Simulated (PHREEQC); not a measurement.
Dissolve 0.012 mol/kgw HNO3, 0.002 mol/kgw FeCl3 and 0.00086 mol/kgw MgCl2 at 80 °C. Closed to the air; pH follows from the charge balance.

All values are PHREEQC results (ion-association model, wateq4f.dat), not measurements.

### Question
Give the saturation index SI = log(IAP/K) of Goethite (FeOOH), Hematite (Fe2O3), before anything precipitates. Which could form?

### Answer
Goethite +4.36; Hematite +10.95. Supersaturated: Goethite, Hematite. (pH 1.92.)

Constants without temperature data keep their 25 °C values here.
